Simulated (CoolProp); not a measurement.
The numbers come from the reference Helmholtz-energy equation of state, Akasaka 2012 in CoolProp.

Task: For CF3OCH3 (HFE-143m), give the phase and the cv (kJ/(kg K)), fugacity coefficient at 140.25 °C and 6960 kPa; -16.45 °C and 221 kPa.

Result: 
- 140.25 °C and 6960 kPa: supercritical; cv 1.15, fugacity coefficient 0.550
- -16.45 °C and 221 kPa: liquid; cv 0.931, fugacity coefficient 0.586
